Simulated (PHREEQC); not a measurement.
Consider water at 20 °C with 0.00021 mol NaAlO2 and 0.0005 mol MgSO4 per kg of water. Closed to the air; pH follows from the charge balance.

Computed with PHREEQC (ion-association model, phreeqc.dat).

Give the saturation index SI = log(IAP/K) of Gibbsite (Al(OH)3), Al(OH)3(a) (Al(OH)3), before anything precipitates. Which could form?

Gibbsite +2.99; Al(OH)3(a) +0.26. Supersaturated: Gibbsite, Al(OH)3(a). (pH 8.11.)

A positive SI says that a solid can form, not how fast.
